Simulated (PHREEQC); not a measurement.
Part of a PHREEQC output (ion-association model, wateq4f.dat) (species under 1e-09 mol/kgw left out):

```
Initial solution 1.

-----------------------------Solution composition------------------------------

	Elements           Molality       Moles

	Cl                9.400e-03   9.400e-03
	Zn                4.700e-03   4.700e-03

----------------------------Description of solution----------------------------

                                       pH  =   5.696      Charge balance
                                       pe  =   4.000
                        Activity of water  =   1.000
                 Ionic strength (mol/kgw)  =   1.395e-02
                       Mass of water (kg)  =   1.000e+00
                 Total alkalinity (eq/kg)  =   1.458e-16
                       Temperature (°C)  =  25.00
                  Electrical balance (eq)  =   2.540e-15
 Percent error, 100*(Cat-|An|)/(Cat+|An|)  =   0.00
                               Iterations  =   6
                                  Total H  = 1.110124e+02
                                  Total O  = 5.550622e+01

----------------------------Distribution of species----------------------------

                                               Log       Log       Log    mole V
   Species          Molality    Activity  Molality  Activity     Gamma  cm³/mol

   H+              2.231e-06   2.013e-06    -5.651    -5.696    -0.045      0.00
   OH-             5.617e-09   4.972e-09    -8.250    -8.304    -0.053     (0)
   H2O             5.551e+01   9.998e-01     1.744    -0.000     0.000     18.07
Cl            9.400e-03
   Cl-             9.325e-03   8.257e-03    -2.030    -2.083    -0.053     (0)
   ZnCl+           7.387e-05   6.551e-05    -4.132    -4.184    -0.052     (0)
   ZnCl2           5.646e-07   5.664e-07    -6.248    -6.247     0.001     (0)
   ZnOHCl          3.990e-07   4.003e-07    -6.399    -6.398     0.001     (0)
   ZnCl3-          5.917e-09   5.247e-09    -8.228    -8.280    -0.052     (0)
Zn            4.700e-03
   Zn+2            4.623e-03   2.948e-03    -2.335    -2.530    -0.195     (0)
   ZnCl+           7.387e-05   6.551e-05    -4.132    -4.184    -0.052     (0)
   ZnOH+           1.808e-06   1.605e-06    -5.743    -5.794    -0.052     (0)
   ZnCl2           5.646e-07   5.664e-07    -6.248    -6.247     0.001     (0)
   ZnOHCl          3.990e-07   4.003e-07    -6.399    -6.398     0.001     (0)
   Zn(OH)2         9.123e-09   9.153e-09    -8.040    -8.038     0.001     (0)
   ZnCl3-          5.917e-09   5.247e-09    -8.228    -8.280    -0.052     (0)

------------------------------Saturation indices-------------------------------

  Phase               SI** log IAP   log K(298 K,   1 atm)

  H2(g)           -19.39    -22.54   -3.15  H2
  H2O(g)           -1.51     -0.00    1.51  H2O
  O2(g)           -44.40    -47.30   -2.89  O2
  Zincite(c)       -2.28      8.86   11.14  ZnO
  Zn(OH)2-a        -3.59      8.86   12.45  Zn(OH)2
  Zn(OH)2-b        -2.89      8.86   11.75  Zn(OH)2
  Zn(OH)2-c        -3.34      8.86   12.20  Zn(OH)2
  Zn(OH)2-e        -2.64      8.86   11.50  Zn(OH)2
  Zn(OH)2-g        -2.85      8.86   11.71  Zn(OH)2
  Zn2(OH)3Cl       -5.26      9.94   15.20  Zn2(OH)3Cl
  Zn5(OH)8Cl2      -9.75     28.75   38.50  Zn5(OH)8Cl2
  ZnCl2           -13.73     -6.70    7.03  ZnCl2
  ZnMetal         -36.29    -10.53   25.76  Zn
  ZnO(a)           -2.45      8.86   11.31  ZnO

**For a gas, SI = log10(fugacity). Fugacity = pressure * phi / 1 atm.
  For ideal gases, phi = 1.
```

### Question
What share of the Zn does its main species hold, and what mean charge does dissolved Zn carry?

### Answer
Zn+2 holds 98 % of the Zn; over all its species the charge per Zn is 1.98.

This is a speciation only: nothing precipitates in the calculation. Rows of some solids may be left out of the saturation table. The pe isn't typed and stays at its default of 4, so the indices of metals, sulfur and redox gases mean little.
